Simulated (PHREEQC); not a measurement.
Consider water at 25 °C with 0.026 mol MgSO4 and 0.00059 mol SrCl2 per kg of water. Closed to the air; pH follows from the charge balance.

All values are PHREEQC results (ion-association model, phreeqc.dat), not measurements.

Each row changes one thing in this solution. This is a speciation only: nothing precipitates in the calculation.

```json
[
 {"case": "as made", "pH": "6.83", "ionic strength (mol/kgw)": "0.0623", "SO4-2 (mol/kgw)": "0.0151", "HSO4- (mol/kgw)": "1.17e-7"},
 {"case": "SrCl2 from 0.00059 to 0.000649 mol/kgw", "pH": "6.83", "ionic strength (mol/kgw)": "0.0624", "SO4-2 (mol/kgw)": "0.0151", "HSO4- (mol/kgw)": "1.17e-7"},
 {"case": "temperature from 25 to 55 °C", "pH": "6.41", "ionic strength (mol/kgw)": "0.0492", "SO4-2 (mol/kgw)": "0.0118", "HSO4- (mol/kgw)": "5.09e-7"},
 {"case": "SrCl2 from 0.00059 to 0.000295 mol/kgw", "pH": "6.83", "ionic strength (mol/kgw)": "0.0616", "SO4-2 (mol/kgw)": "0.0152", "HSO4- (mol/kgw)": "1.18e-7"},
 {"case": "0.00093 mol/kgw CO2 added", "pH": "4.78", "ionic strength (mol/kgw)": "0.0623", "SO4-2 (mol/kgw)": "0.0151", "HSO4- (mol/kgw)": "1.30e-5"},
 {"case": "SrCl2 left out", "pH": "6.83", "ionic strength (mol/kgw)": "0.0609", "SO4-2 (mol/kgw)": "0.0152", "HSO4- (mol/kgw)": "1.18e-7"},
 {"case": "MgSO4 replaced by NH4HSO4 at the same molality", "pH": "1.87", "ionic strength (mol/kgw)": "0.0551", "SO4-2 (mol/kgw)": "0.0139", "HSO4- (mol/kgw)": "?"},
 {"case": "SrCl2 from 0.00059 to 0.00118 mol/kgw", "pH": "6.83", "ionic strength (mol/kgw)": "0.0637", "SO4-2 (mol/kgw)": "0.0150", "HSO4- (mol/kgw)": "1.16e-7"},
 {"case": "MgSO4 from 0.026 to 0.039 mol/kgw", "pH": "6.81", "ionic strength (mol/kgw)": "0.0872", "SO4-2 (mol/kgw)": "?", "HSO4- (mol/kgw)": "1.60e-7"}
]
```

Q: What belongs in the gaps?

A: 
- MgSO4 replaced by NH4HSO4 at the same molality, HSO4- (mol/kgw): 0.0100
- MgSO4 from 0.026 to 0.039 mol/kgw, SO4-2 (mol/kgw): 0.0214

Some of these states are supersaturated (in Celestite, for instance). Away from 25 °C the constants follow the database's enthalpies or fits; those with neither stay at their 25 °C values.
